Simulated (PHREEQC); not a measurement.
PHREEQC input (ion-association model, phreeqc.dat):

```
SOLUTION 1
  temp 20
  units mmol/kgw
  pH 7 charge
  Na 43.4
  Si 6.7
  P 4.7
  K 14.1
END
```

Output (species under 1e-10 mol/kgw left out):

```
Initial solution 1.

-----------------------------Solution composition------------------------------

	Elements           Molality       Moles

	K                 1.410e-02   1.410e-02
	Na                4.340e-02   4.340e-02
	P                 4.700e-03   4.700e-03
	Si                6.700e-03   6.700e-03

----------------------------Description of solution----------------------------

                                       pH  =  12.614      Charge balance
                                       pe  =   4.000
    Specific Conductance (µS/cm,  20°C)  = 8275
                        Density (g/cm³)  =   1.00145
                               Volume (L)  =   1.00178
                        Activity of water  =   0.998
                 Ionic strength (mol/kgw)  =   7.187e-02
                       Mass of water (kg)  =   1.000e+00
                 Total alkalinity (eq/kg)  =   5.280e-02
                       Temperature (°C)  =  20.00
                  Electrical balance (eq)  =  -1.384e-10
 Percent error, 100*(Cat-|An|)/(Cat+|An|)  =  -0.00
                               Iterations  =  10
                                  Total H  = 1.110671e+02
                                  Total O  = 5.558746e+01

----------------------------Distribution of species----------------------------

                                               Log       Log       Log    mole V
   Species          Molality    Activity  Molality  Activity     Gamma  cm³/mol

   OH-             3.564e-02   2.807e-02    -1.448    -1.552    -0.104     -4.04
   H2O             5.551e+01   9.982e-01     1.744    -0.001     0.000     18.05
K             1.410e-02
   K+              1.409e-02   1.113e-02    -1.851    -1.954    -0.103      9.03
   KHPO4-          7.940e-06   6.425e-06    -5.100    -5.192    -0.092     38.78
Na            4.340e-02
   Na+             4.338e-02   3.494e-02    -1.363    -1.457    -0.094     -1.43
   NaHPO4-         2.493e-05   2.018e-05    -4.603    -4.695    -0.092     38.45
P             4.700e-03
   PO4-3           3.962e-03   4.954e-04    -2.402    -3.305    -0.903    -20.96
   HPO4-2          7.052e-04   2.961e-04    -3.152    -3.528    -0.377      7.71
   NaHPO4-         2.493e-05   2.018e-05    -4.603    -4.695    -0.092     38.45
   KHPO4-          7.940e-06   6.425e-06    -5.100    -5.192    -0.092     38.78
   H2PO4-          1.477e-09   1.195e-09    -8.831    -8.923    -0.092     33.61
Si            6.700e-03
   H3SiO4-         4.885e-03   3.878e-03    -2.311    -2.411    -0.100     28.05
   H2SiO4-2        1.807e-03   7.747e-04    -2.743    -3.111    -0.368     (0)
   H4SiO4          7.537e-06   7.663e-06    -5.123    -5.116     0.007     52.53

------------------------------Saturation indices-------------------------------

  Phase               SI** log IAP   log K(293 K,   1 atm)

  Chalcedony       -1.50     -5.11   -3.61  SiO2
  H2(g)           -33.27    -36.36   -3.09  H2
  H2O(g)           -1.63     -0.00    1.63  H2O
  O2(g)           -18.46    -21.31   -2.85  O2
  Quartz           -1.06     -5.11   -4.06  SiO2
  SiO2(a)          -2.36     -5.11   -2.75  SiO2

**For a gas, SI = log10(fugacity). Fugacity = pressure * phi / 1 atm.
  For ideal gases, phi = 1.
```

Precipitation was switched off in this run. Species that the database lacks are ignored. Rows of some solids may be left out of the saturation table. The pe isn't typed and stays at its default of 4, so the indices of metals, sulfur and redox gases mean little. The printed conductance leaves out ions that have no diffusion coefficient in the database.
